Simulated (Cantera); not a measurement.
Input (Python, Cantera) and output of one run.

```python
import numpy as np
import cantera as ct

gas_names = """
    TiOCL2 TiCL3 O TiO O3
""".split()
cond_names = """
    Ti3O5(a) Ti3O5(b) Ti3O5(L) TiCL3(s) Ti4O7(s) Ti4O7(L) TiCL4(L) TiCL2(s)
""".split()


# ... load() reads the species with a 1 bar reference pressure and builds the phases ...
species = {s.name: s for s in load("nasa_gas.yaml", gas_names) + load("nasa_condensed.yaml", cond_names)}
# Each term lists the table entries of one substance; the one whose range holds T is used.
reactions = {
    '3 TiOCl2(g) + 5 Ti3O5 = 2 TiCl3 + 4 Ti4O7':
        [(-3, ['TiOCL2']), (-5, ['Ti3O5(a)', 'Ti3O5(b)', 'Ti3O5(L)']), (2, ['TiCL3(s)']), (4, ['Ti4O7(s)', 'Ti4O7(L)'])],
    '2 TiCl3(g) + O(g) = TiCl4 + TiOCl2(g)':
        [(-2, ['TiCL3']), (-1, ['O']), (1, ['TiCL4(L)']), (1, ['TiOCL2'])],
    '6 TiCl3(g) + 3 TiO(g) = O3(g) + 9 TiCl2':
        [(-6, ['TiCL3']), (-3, ['TiO']), (1, ['O3']), (9, ['TiCL2(s)'])],
}


def pick(names, T):
    return next(species[n] for n in names if species[n].thermo.min_temp <= T <= species[n].thermo.max_temp)


results = []
for label, terms in reactions.items():
    print(label)
    print("     T/K   dH/kJ  dS/(J/K)   dG/kJ   log10 K")
    for T in [375, 400, 425, 450, 475, 500, 525]:
        used = [(nu, pick(names, T)) for nu, names in terms]
        dH = sum(nu * s.thermo.h(T) for nu, s in used) / 1e6
        dS = sum(nu * s.thermo.s(T) for nu, s in used) / 1e3
        dG = dH - T * dS / 1e3
        logK = -dG * 1e6 / (ct.gas_constant * T * np.log(10))
        results.append((label, T, dH, dS, dG, logK, [s.name for _, s in used]))
        print(f"{T:8g} {dH:8.1f} {dS:8.1f} {dG:8.1f} {logK:8.2f}")
```

Output:

```
3 TiOCl2(g) + 5 Ti3O5 = 2 TiCl3 + 4 Ti4O7
     T/K   dH/kJ  dS/(J/K)   dG/kJ   log10 K
     375  -1127.1   -529.1   -928.7   129.36
     400  -1126.7   -528.0   -915.5   119.55
     425  -1126.3   -527.1   -902.3   110.90
     450  -1125.9   -526.0   -889.1   103.21
     475  -1190.5   -669.7   -872.4    95.93
     500  -1188.5   -665.7   -855.7    89.39
     525  -1186.4   -661.5   -839.1    83.48
2 TiCl3(g) + O(g) = TiCl4 + TiOCl2(g)
     T/K   dH/kJ  dS/(J/K)   dG/kJ   log10 K
     375   -516.6   -210.6   -437.7    60.96
     400   -515.6   -207.7   -432.5    56.47
     425   -514.5   -205.1   -427.3    52.52
     450   -513.4   -202.8   -422.2    49.01
     475   -512.4   -200.5   -417.2    45.87
     500   -511.4   -198.5   -412.2    43.06
     525   -510.4   -196.5   -407.2    40.52
6 TiCl3(g) + 3 TiO(g) = O3(g) + 9 TiCl2
     T/K   dH/kJ  dS/(J/K)   dG/kJ   log10 K
     375  -1414.6  -1546.3   -834.7   116.27
     400  -1411.3  -1537.8   -796.2   103.97
     425  -1408.0  -1529.8   -757.9    93.14
     450  -1404.7  -1522.2   -719.7    83.54
     475  -1401.3  -1514.9   -681.7    74.97
     500  -1397.9  -1507.9   -644.0    67.27
     525  -1394.4  -1501.1   -606.3    60.33
```

Standard-state values (1 bar) from the NASA 1993 polynomials, evaluated with Cantera. Condensed species are held in their standard states even where they would react or evaporate.
